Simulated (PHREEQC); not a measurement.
PHREEQC input (ion-association model, wateq4f.dat):

```
SOLUTION_SPECIES
  PO4-3 + 3H+ = H3PO4  # constants of phreeqc.dat
    -log_k 21.721
    -delta_h -10.1 kJ
SOLUTION 1
  temp 20
  units mol/kgw
  pH 7 charge
  F 0.0213
  Na 0.0013
  P 2.4e-05
  C(4) 1 CO2(g) 0
END
```

Output (species under 1e-10 mol/kgw left out):

```
Initial solution 1.

-----------------------------Solution composition------------------------------

	Elements           Molality       Moles

	C(4)              3.915e-02   3.915e-02  Equilibrium with CO2(g)
	F                 2.130e-02   2.130e-02
	Na                1.300e-03   1.300e-03
	P                 2.400e-05   2.400e-05

----------------------------Description of solution----------------------------

                                       pH  =   2.538      Charge balance
                                       pe  =   4.000
                        Activity of water  =   0.999
                 Ionic strength (mol/kgw)  =   4.385e-03
                       Mass of water (kg)  =   1.000e+00
                 Total alkalinity (eq/kg)  =  -2.002e-02
                       Total CO2 (mol/kg)  =   3.915e-02
                       Temperature (°C)  =  20.00
                  Electrical balance (eq)  =  -3.966e-13
 Percent error, 100*(Cat-|An|)/(Cat+|An|)  =  -0.00
                               Iterations  =  12
                                  Total H  = 1.110325e+02
                                  Total O  = 5.558462e+01

----------------------------Distribution of species----------------------------

                                               Log       Log       Log    mole V
   Species          Molality    Activity  Molality  Activity     Gamma  cm³/mol

   H+              3.088e-03   2.895e-03    -2.510    -2.538    -0.028      0.00
   H2O             5.551e+01   9.989e-01     1.744    -0.000     0.000     18.05
C(4)          3.915e-02
   CO2             3.915e-02   3.919e-02    -1.407    -1.407     0.000     (0)
   HCO3-           6.013e-06   5.612e-06    -5.221    -5.251    -0.030     (0)
   NaHCO3          3.813e-09   3.817e-09    -8.419    -8.418     0.000     (0)
F             2.130e-02
   HF              1.525e-02   1.527e-02    -1.817    -1.816     0.000     (0)
   F-              4.130e-03   3.844e-03    -2.384    -2.415    -0.031     (0)
   H2F2            7.252e-04   7.260e-04    -3.140    -3.139     0.000     (0)
   HF2-            2.320e-04   2.160e-04    -3.634    -3.666    -0.031     (0)
   NaF             2.673e-06   2.675e-06    -5.573    -5.573     0.000     (0)
Na            1.300e-03
   Na+             1.297e-03   1.209e-03    -2.887    -2.917    -0.030     (0)
   NaF             2.673e-06   2.675e-06    -5.573    -5.573     0.000     (0)
   NaHCO3          3.813e-09   3.817e-09    -8.419    -8.418     0.000     (0)
P             2.400e-05
   H2PO4-          1.747e-05   1.630e-05    -4.758    -4.788    -0.030     (0)
   H3PO4           6.533e-06   6.540e-06    -5.185    -5.184     0.000     (0)
   HPO4-2          4.488e-10   3.398e-10    -9.348    -9.469    -0.121     (0)

------------------------------Saturation indices-------------------------------

  Phase               SI** log IAP   log K(293 K,   1 atm)

  CO2(g)           -0.00     -1.41   -1.41  CO2
  H2(g)           -13.08    -16.20   -3.13  H2
  H2O(g)           -1.64     -0.00    1.64  H2O
  Nahcolite        -7.57     -8.17   -0.59  NaHCO3
  Natron          -17.42    -18.93   -1.51  Na2CO3:10H2O
  O2(g)           -58.76    -61.61   -2.85  O2
  Thermonatrite   -19.08    -18.92    0.16  Na2CO3:H2O
  Trona           -26.52    -27.09   -0.57  NaHCO3:Na2CO3:2H2O

**For a gas, SI = log10(fugacity). Fugacity = pressure * phi / 1 atm.
  For ideal gases, phi = 1.
```

This is a speciation only: nothing precipitates in the calculation. Species that the database lacks are ignored. wateq4f.dat counts part of the HF as a dimer, H2F2, which phreeqc.dat doesn't know; its constant is uncertain. H3PO4, which wateq4f.dat lacks, is added to it with the constant of phreeqc.dat. Rows of some solids may be left out of the saturation table. The pe isn't typed and stays at its default of 4, so the indices of metals, sulfur and redox gases mean little.
